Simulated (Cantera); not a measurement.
# Thermodynamics of carbon deposition, reforming and gasification, feed C2H4 + O2 + N2

Charge: 1 mol C2H4, 0.044 mol O2, 0.18 mol N2, at 1052 °C and 13300 Pa.

Cantera equilibrium calculation (NASA polynomials, part measured and part estimated; ideal gas, pure solids and liquids). Candidate condensed phases: C, C6H6, C7H8, C8H18, H2O; 136 gas species. Rates play no part.

```json
{
 "x(H2)": "0.881",
 "x(N2)": "0.0794",
 "x(CO)": "0.0388",
 "x(CH4)": "0.000695",
 "x(HCN)": "6.90e-5",
 "x(H2O)": "3.28e-5",
 "x(H)": "4.20e-6",
 "x(NH3)": "3.49e-6",
 "n(C(graphite))": "1.91 mol",
 "gas_amount": "2.266 mol"
}
```
